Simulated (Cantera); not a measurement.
Predominance diagram of Fe at 1600 K against the partial pressures of O2 and SO2 (log10, bar). Cantera with NASA thermochemical tables; ideal gases at 1 bar, condensed phases pure. Candidates: Fe(γ), FeO(s), FeS(l), Fe2O3(s), Fe3O4(s). Only these pure phases compete in this equilibrium. FeO, FeS: taken at fixed stoichiometry.

```
log p(SO2) \ log p(O2)
        columns: -22, -20.9, -19.8, -18.7, -17.6, -16.5, -15.4, -14.3, -13.2, -12.1, -11, -9.9, -8.8, -7.7, -6.6, -5.5, -4.4, -3.3, -2.2, -1.1, 0
      1  A A A A A A A A A A A A A A B B B B B C C
   -0.9  A A A A A A A A A A A A D E B B B B B C C
   -2.8  A A A A A A A A A A D D E E B B B B B C C
   -4.6  A A A A A A A A A D D E E E B B B B B C C
   -6.5  A A A A A A A D D F E E E E B B B B B C C
   -8.4  A A A A A D D D F F E E E E B B B B B C C
  -10.2  A A A A D D F F F F E E E E B B B B B C C
  -12.1  A A D D F F F F F F E E E E B B B B B C C
    -14  D D F F F F F F F F E E E E B B B B B C C
```

A: out of reach (another gas would pass 10 bar, or a non-metal would condense); B: Fe3O4(s); C: Fe2O3(s); D: FeS(l); E: FeO(s); F: Fe(γ).
